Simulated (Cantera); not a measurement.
Cantera run:

```python
import numpy as np
import cantera as ct

gas_names = """
    NO2 N ZrO2
""".split()
cond_names = """
    Zr(a) Zr(b) Zr(L)
""".split()


# ... load() reads the species with a 1 bar reference pressure and builds the phases ...
species = {s.name: s for s in load("nasa_gas.yaml", gas_names) + load("nasa_condensed.yaml", cond_names)}
# Each term lists the table entries of one substance; the one whose range holds T is used.
reactions = {
    'NO2(g) + Zr = N(g) + ZrO2(g)':
        [(-1, ['NO2']), (-1, ['Zr(a)', 'Zr(b)', 'Zr(L)']), (1, ['N']), (1, ['ZrO2'])],
}


def pick(names, T):
    return next(species[n] for n in names if species[n].thermo.min_temp <= T <= species[n].thermo.max_temp)


results = []
for label, terms in reactions.items():
    print(label)
    print("     T/K   dH/kJ  dS/(J/K)   dG/kJ   log10 K")
    for T in [1975, 2025, 2075, 2125, 2175, 2225, 2275, 2325, 2375, 2425]:
        used = [(nu, pick(names, T)) for nu, names in terms]
        dH = sum(nu * s.thermo.h(T) for nu, s in used) / 1e6
        dS = sum(nu * s.thermo.s(T) for nu, s in used) / 1e3
        dG = dH - T * dS / 1e3
        logK = -dG * 1e6 / (ct.gas_constant * T * np.log(10))
        results.append((label, T, dH, dS, dG, logK, [s.name for _, s in used]))
        print(f"{T:8g} {dH:8.1f} {dS:8.1f} {dG:8.1f} {logK:8.2f}")
```

It prints:

```
NO2(g) + Zr = N(g) + ZrO2(g)
     T/K   dH/kJ  dS/(J/K)   dG/kJ   log10 K
    1975    139.3    139.4   -136.1     3.60
    2025    138.6    139.1   -143.1     3.69
    2075    137.8    138.7   -150.0     3.78
    2125    137.0    138.3   -156.9     3.86
    2175    115.0    128.0   -163.3     3.92
    2225    113.9    127.5   -169.7     3.98
    2275    112.8    127.0   -176.1     4.04
    2325    111.7    126.5   -182.4     4.10
    2375    110.5    126.0   -188.7     4.15
    2425    109.4    125.5   -195.0     4.20
```

Cantera with NASA thermochemical tables; ideal gases at 1 bar, condensed phases pure. Condensed species are held in their standard states even where they would react or evaporate.
